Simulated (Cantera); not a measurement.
Source: NASA polynomial tables (part measured, part estimated), evaluated in Cantera. Values are per mole of reaction as written; species without (g) are pure solids or liquids, kept so even where they would boil at 1 bar. ZrN: taken at fixed stoichiometry.

2 N2O(g) + 3 Zr → NO2(g) + 3 ZrN

```
T (K)  ΔH° (kJ)  ΔS° (J/K)  ΔG° (kJ)  log10 K  condensed phases
-----  --------  ---------  --------  -------  ----------------
300     -1224.7     -199.6   -1164.8   202.81     Zr(α), ZrN(s)
848     -1218.1     -187.5   -1059.1    65.23     Zr(α), ZrN(s)
1048    -1216.5     -185.8   -1021.8    50.93     Zr(α), ZrN(s)
1248    -1226.0     -194.3    -983.6    41.17     Zr(β), ZrN(s)
1448    -1222.3     -191.5    -945.0    34.09     Zr(β), ZrN(s)
1648    -1218.7     -189.2    -906.9    28.75     Zr(β), ZrN(s)
1848          …          …         …        …     Zr(β), ZrN(s)
2048    -1212.5     -185.8    -832.0    21.22     Zr(β), ZrN(s)
2248          …          …         …        …     Zr(l), ZrN(s)
2448    -1275.3     -215.3    -748.2    15.96     Zr(l), ZrN(s)
2648    -1275.0     -215.2    -705.1    13.91     Zr(l), ZrN(s)
```

Q: Fill in the missing entries.

A: 
- 1848, ΔH° (kJ): -1215.3
- 1848, ΔS° (J/K): -187.3
- 1848, ΔG° (kJ): -869.3
- 1848, log10 K: 24.57
- 2248, ΔH° (kJ): -1275.0
- 2248, ΔS° (J/K): -215.2
- 2248, ΔG° (kJ): -791.2
- 2248, log10 K: 18.39
